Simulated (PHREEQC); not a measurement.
PHREEQC input (ion-association model, phreeqc.dat):

```
SOLUTION 1
  temp 43
  units mol/kgw
  pH 7 charge
  N(5) 0.0011
  Cu(2) 0.00055
  Cl 0.01988
  K 0.019
  C(4) 1 CO2(g) -3.4
END
```

Output:

```
Initial solution 1.

-----------------------------Solution composition------------------------------

	Elements           Molality       Moles

	C(4)              8.831e-06   8.831e-06  Equilibrium with CO2(g)
	Cl                1.988e-02   1.988e-02
	Cu(2)             5.500e-04   5.500e-04
	K                 1.900e-02   1.900e-02
	N(5)              1.100e-03   1.100e-03

----------------------------Description of solution----------------------------

                                       pH  =   3.109      Charge balance
                                       pe  =   4.000
    Specific Conductance (µS/cm,  43°C)  = 4360
                        Density (g/cm³)  =   0.99201
                               Volume (L)  =   1.00962
                        Activity of water  =   0.999
                 Ionic strength (mol/kgw)  =   2.146e-02
                       Mass of water (kg)  =   1.000e+00
                 Total alkalinity (eq/kg)  =  -8.800e-04
                       Total CO2 (mol/kg)  =   8.831e-06
                       Temperature (°C)  =  43.00
                  Electrical balance (eq)  =   3.277e-14
 Percent error, 100*(Cat-|An|)/(Cat+|An|)  =   0.00
                               Iterations  =  16
                                  Total H  = 1.110133e+02
                                  Total O  = 5.550953e+01

----------------------------Distribution of species----------------------------

                                               Log       Log       Log    mole V
   Species          Molality    Activity  Molality  Activity     Gamma  cm³/mol

   H+              8.800e-04   7.776e-04    -3.056    -3.109    -0.054      0.00
   OH-             5.319e-11   4.569e-11   -10.274   -10.340    -0.066     -3.62
   H2O             5.551e+01   9.993e-01     1.744    -0.000     0.000     18.18
C(4)          8.831e-06
   CO2             8.823e-06   8.867e-06    -5.054    -5.052     0.002     35.31
   HCO3-           6.696e-09   5.816e-09    -8.174    -8.235    -0.061     25.72
   CuHCO3+         9.997e-10   8.628e-10    -9.000    -9.064    -0.064     (0)
   (CO2)2          2.455e-12   2.467e-12   -11.610   -11.608     0.002     70.62
   CuCO3           7.369e-13   7.405e-13   -12.133   -12.130     0.002     (0)
   CO3-2           8.185e-16   4.659e-16   -15.087   -15.332    -0.245     -4.45
   Cu(CO3)2-2      7.828e-25   4.343e-25   -24.106   -24.362    -0.256     (0)
Cl            1.988e-02
   Cl-             1.984e-02   1.707e-02    -1.702    -1.768    -0.065     18.41
   CuCl+           3.624e-05   3.123e-05    -4.441    -4.505    -0.065     -2.93
   CuCl2           3.423e-07   3.440e-07    -6.466    -6.463     0.002     47.58
   CuCl3-          3.268e-11   2.816e-11   -10.486   -10.550    -0.065     (0)
   CuCl4-2         6.326e-15   3.569e-15   -14.199   -14.447    -0.249     (0)
Cu(2)         5.500e-04
   Cu+2            5.134e-04   2.960e-04    -3.290    -3.529    -0.239    -26.55
   CuCl+           3.624e-05   3.123e-05    -4.441    -4.505    -0.065     -2.93
   CuCl2           3.423e-07   3.440e-07    -6.466    -6.463     0.002     47.58
   CuOH+           4.414e-09   3.804e-09    -8.355    -8.420    -0.065     (0)
   CuHCO3+         9.997e-10   8.628e-10    -9.000    -9.064    -0.064     (0)
   Cu2(OH)2+2      6.156e-11   3.415e-11   -10.211   -10.467    -0.256     (0)
   CuCl3-          3.268e-11   2.816e-11   -10.486   -10.550    -0.065     (0)
   Cu(OH)2         1.016e-11   1.021e-11   -10.993   -10.991     0.002     (0)
   CuCO3           7.369e-13   7.405e-13   -12.133   -12.130     0.002     (0)
   CuCl4-2         6.326e-15   3.569e-15   -14.199   -14.447    -0.249     (0)
   Cu(OH)3-        9.163e-22   7.909e-22   -21.038   -21.102    -0.064     (0)
   Cu(CO3)2-2      7.828e-25   4.343e-25   -24.106   -24.362    -0.256     (0)
   Cu(OH)4-2       3.655e-31   2.028e-31   -30.437   -30.693    -0.256     (0)
H(0)          7.194e-18
   H2              3.597e-18   3.615e-18   -17.444   -17.442     0.002     28.59
K             1.900e-02
   K+              1.900e-02   1.633e-02    -1.721    -1.787    -0.066      9.57
N(5)          1.100e-03
   NO3-            1.100e-03   9.419e-04    -2.959    -3.026    -0.067     30.93
O(0)          0.000e+00
   O2              0.000e+00   0.000e+00   -52.021   -52.018     0.002     31.57

------------------------------Saturation indices-------------------------------

  Phase               SI** log IAP   log K(316 K,   1 atm)

  CO2(g)           -3.40     -5.05   -1.65  CO2	 Pressure   0.0 atm, phi 1.000
  H2(g)           -14.31    -17.44   -3.13  H2
  H2O(g)           -1.07     -0.00    1.07  H2O
  O2(g)           -49.02    -52.02   -3.00  O2
  Sylvite          -4.54     -3.55    0.98  KCl

**For a gas, SI = log10(fugacity). Fugacity = pressure * phi / 1 atm.
  For ideal gases, phi = 1.
```

Precipitation was switched off in this run. Away from 25 °C the constants follow the database's enthalpies or fits; those with neither stay at their 25 °C values. Rows of some solids may be left out of the saturation table. The pe isn't typed and stays at its default of 4, so the indices of metals, sulfur and redox gases mean little. Solids whose constants lack an enthalpy keep their 25 °C log K in the table.
